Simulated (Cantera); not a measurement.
Input (Python, Cantera):

```python
import numpy as np
import cantera as ct

gas = ct.Solution("gri30.yaml")
gas.TPX = 1425, 65000, {'C3H8': 1, 'O2': 10.9, 'N2': 40.9}
reactor = ct.IdealGasConstPressureReactor(gas, energy="on", clone=False)
net = ct.ReactorNet([reactor])
net.rtol, net.atol = 1e-08, 1e-16
show = ['C3H8', 'O2', 'CH2CO', 'OH', 'H2', 'CO', 'H2O2']
times = np.geomspace(1e-05, 0.4, 13)

steps = ct.SolutionArray(gas, extra=["t"])
rows = []
print(f"{'t/s':>10s}{'T/K':>9s}{'P/Pa':>11s}" + "".join(f"{s:>11s}" for s in show))
for t in times:
    while net.time < t:
        t_next = net.step()
        steps.append(gas.state, t=t_next)
    rows.append([np.interp(t, steps.t, y) for y in (steps.T, steps.P, *steps(*show).X.T)])
    print(f"{t:10.3e}{rows[-1][0]:9.1f}{rows[-1][1]:11.4g}" + "".join(f"{x:11.3e}" for x in rows[-1][2:]))
rate = np.gradient(steps.T, steps.t)
print("integrator steps:", len(steps.t))
if steps.T.max() > steps.T[0] + 200:
    print(f"time of steepest temperature rise: {steps.t[rate.argmax()]:.4e} s")
gas.TPX = 1425, 65000, {'C3H8': 1, 'O2': 10.9, 'N2': 40.9}
gas.equilibrate("HP")
print(f"equilibrium (HP): T = {gas.T:.1f} K  " + "  ".join(f"{s} {gas[s].X[0]:.3e}" for s in show))
```

Output:

```
       t/s      T/K       P/Pa       C3H8         O2      CH2CO         OH         H2         CO       H2O2
 1.000e-05   1423.7    6.5e+04  1.875e-02  2.063e-01  4.542e-08  4.930e-06  3.304e-05  5.004e-07  4.572e-07
 2.418e-05   1422.1    6.5e+04  1.831e-02  2.061e-01  8.702e-07  1.258e-05  1.234e-04  8.056e-06  2.698e-06
 5.848e-05   1421.1    6.5e+04  1.671e-02  2.050e-01  1.587e-05  2.204e-05  5.252e-04  1.256e-04  4.288e-06
 1.414e-04   1440.0    6.5e+04  1.018e-02  1.986e-01  3.487e-04  9.959e-05  2.969e-03  2.157e-03  1.945e-05
 3.420e-04   2066.1    6.5e+04  3.801e-50  1.063e-01  7.832e-21  1.221e-02  3.871e-03  1.383e-02  1.248e-07
 8.270e-04   2248.1    6.5e+04  3.730e-53  1.074e-01  1.737e-21  1.003e-02  1.823e-03  7.505e-03  6.996e-08
 2.000e-03   2330.5    6.5e+04  4.113e-55  1.078e-01  3.301e-22  7.370e-03  8.509e-04  3.692e-03  8.088e-08
 4.837e-03   2342.8    6.5e+04  1.513e-55  1.077e-01  2.143e-22  6.764e-03  7.018e-04  3.028e-03  9.058e-08
 1.170e-02   2341.4    6.5e+04  1.432e-55  1.073e-01  2.081e-22  6.715e-03  6.963e-04  3.001e-03  9.020e-08
 2.828e-02   2338.0    6.5e+04  1.292e-55  1.063e-01  1.967e-22  6.624e-03  6.872e-04  2.957e-03  8.916e-08
 6.840e-02   2332.3    6.5e+04  1.077e-55  1.047e-01  1.779e-22  6.468e-03  6.716e-04  2.880e-03  8.738e-08
 1.654e-01   2326.6    6.5e+04  8.970e-56  1.031e-01  1.605e-22  6.316e-03  6.564e-04  2.807e-03  8.565e-08
 4.000e-01   2324.8    6.5e+04  8.481e-56  1.026e-01  1.555e-22  6.271e-03  6.519e-04  2.785e-03  8.512e-08
integrator steps: 1707
time of steepest temperature rise: 2.0047e-04 s
equilibrium (HP): T = 2324.8 K  C3H8 1.737e-55  O2 1.026e-01  CH2CO 2.053e-22  OH 6.269e-03  H2 6.518e-04  CO 2.784e-03  H2O2 8.511e-08
```

Detailed kinetics in Cantera: GRI-Mech 3.0 (53 species, 325 reactions). GRI-Mech 3.0 was tuned for natural gas; its chemistry of propane as a main component is partial and can be far from experiment.
